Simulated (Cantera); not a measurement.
Predominance diagram of Al at 1152 °C against the partial pressures of O2 and N2 (log10, bar). Cantera with NASA thermochemical tables; ideal gases at 1 bar, condensed phases pure. Candidates: Al(l), AlN(s), Al2O3(s). Only these pure phases compete in this equilibrium. 

Problem. Which phase is stable at these pairs, and which metal-bearing vapour leads over it? (0, -13.2); (-3.8, -9.4); (-24, -1.9); (-11.4, -3.8); (-11.4, -1.9); (-3.8, 0); (-13.9, -17)

Solution. 
| log p(O2) | log p(N2) | phase | chief vapour | log p (bar) |
|---|---|---|---|---|
| 0 | -13.2 | Al2O3(s) | AlO2 | -18.6 |
| -3.8 | -9.4 | Al2O3(s) | AlO2 | -19.6 |
| -24 | -1.9 | AlN(s) | Al | -10.4 |
| -11.4 | -3.8 | Al2O3(s) | AlO | -18.0 |
| -11.4 | -1.9 | Al2O3(s) | AlO | -18.0 |
| -3.8 | 0 | Al2O3(s) | AlO2 | -19.6 |
| -13.9 | -17 | Al2O3(s) | AlO | -17.4 |
